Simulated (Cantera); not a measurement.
A freely propagating, adiabatic, planar premixed flame of CH4 : H2 : O2 : N2 = 1 : 0.25 : 1.52 : 5.71 (molar parts), equivalence ratio 1.4, unburnt at 625 K and 585 Torr; mixture-averaged transport, grid criteria slope 0.08 and curve 0.16, no radiation.

Detailed kinetics in Cantera: GRI-Mech 3.0 (53 species, 325 reactions). Burning velocities carry a grid error of a few per cent, more on coarse grids.

```csv
quantity,before,after
laminar burning velocity,112 cm/s,91.4 cm/s
thermal thickness,0.485 mm,0.521 mm
peak x(CH2O),0.00112,0.00108
peak x(H2O2),8.78e-6,9.65e-6
```

**Question.** Which change was made?
(A) inlet temperature 625 to 575 K
(B) N2 5.71 to 7.4 parts
(C) inlet temperature 625 to 373 K
(D) inlet temperature 625 to 425 K

**Answer.** A, inlet temperature 625 to 575 K
